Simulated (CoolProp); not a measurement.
A single-stage vapour-compression cycle with R1234yf: evaporating at 204.15 K (dew point), condensing at 246.15 K (bubble point), superheat 0 K, subcooling 5 K, compressor efficiency 0.65, no pressure losses. Each further row changes one setting.

Model: reference Helmholtz-energy equation of state, Lemmon 2022, in CoolProp.

```tsv
case	cooling COP	pressure ratio	discharge temperature (K)	refrigerating effect (kJ/kg)	volumetric capacity (kJ/m³)
as stated	2.78	9.48	279.3	157	127
evaporating temperature 209.15 K	[?]	6.85	[?]	[?]	175
condensing temperature 241.15 K	3.22	7.60	271.8	163	132
subcooling 10 K	2.88	9.48	279.3	163	132
superheat 10 K	2.77	9.48	290.4	[?]	126
compressor efficiency 0.55	2.35	9.48	[?]	157	127
```

**Question.** Fill in the missing entries.

**Answer.** 
- evaporating temperature 209.15 K, cooling COP: 3.30
- evaporating temperature 209.15 K, discharge temperature (K): 274.0
- evaporating temperature 209.15 K, refrigerating effect (kJ/kg): 160
- superheat 10 K, refrigerating effect (kJ/kg): 164
- compressor efficiency 0.55, discharge temperature (K): 290.9
